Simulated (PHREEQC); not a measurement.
Predominance of As at 40 °C: total As 0.0005 mol/kgw, in an inert sodium salt; pH is set by adding NaOH or an inert acid, and the ionic strength runs from 0.10 to 0.56 mol/kgw over the map. No CO2 enters from the air. The second axis is pe, inside the stability field of water, with full redox equilibrium. The run lets Arsenolite, As_native precipitate or redissolve, and no other solid.  Each point names the form that holds most of the As.

Computed with PHREEQC (ion-association model, wateq4f.dat).

### Question
Which form predominates at each of these points? (1) pH 1, pe 12.5 (Eh 0.78 V); (2) pH 3, pe 3.5 (Eh 0.22 V); (3) pH 13, pe 3.5 (Eh 0.22 V); (4) pH 1, pe 6.5 (Eh 0.40 V); (5) pH 1, pe 15.5 (Eh 0.96 V).

### Answer
(1) H3AsO4 (aq); (2) H3AsO3 (aq); (3) AsO4-3; (4) H3AsO3 (aq); (5) H3AsO4 (aq).

Phases and species missing from the database can't appear, and slow reactions may keep a real system off this map. At this temperature some constants are extrapolated from 25 °C, and those without enthalpy data are left unchanged.
